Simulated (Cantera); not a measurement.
An adiabatic, constant-pressure homogeneous reactor starts with CH4 : O2 : N2 = 1 : 1 : 3.76 (molar parts), equivalence ratio 2.0, at 1425 K and 7500 Torr.

Cantera simulation using GRI-Mech 3.0 (53 species, 325 reactions); the numbers are that mechanism's predictions, not measurements.

Q: Predict: time of steepest temperature rise; temperature at 0.100 s; equilibrium temperature; x(CH4) at 0.100 s; x(O2) at 0.100 s; x(HO2) at 0.100 s; x(CH2O) at 0.100 s; x(H) at 0.100 s; x(H2O2) at 0.100 s; x(NO) at 0.100 s.

A: 
| Quantity | Value |
|---|---|
| time of steepest temperature rise | 0.558 ms |
| temperature at 0.100 s | 2484 K |
| equilibrium temperature | 2484 K |
| x(CH4) at 0.100 s | 1.49e-9 (gas-phase equilibrium 1.68e-9) |
| x(O2) at 0.100 s | 1.95e-6 (gas-phase equilibrium 1.95e-6) |
| x(HO2) at 0.100 s | 4.69e-9 (gas-phase equilibrium 4.69e-9) |
| x(CH2O) at 0.100 s | 8.55e-8 (gas-phase equilibrium 8.55e-8) |
| x(H) at 0.100 s | 0.00302 (gas-phase equilibrium 0.00302) |
| x(H2O2) at 0.100 s | 3.92e-9 (gas-phase equilibrium 3.92e-9) |
| x(NO) at 0.100 s | 5.75e-5 (gas-phase equilibrium 5.75e-5) |
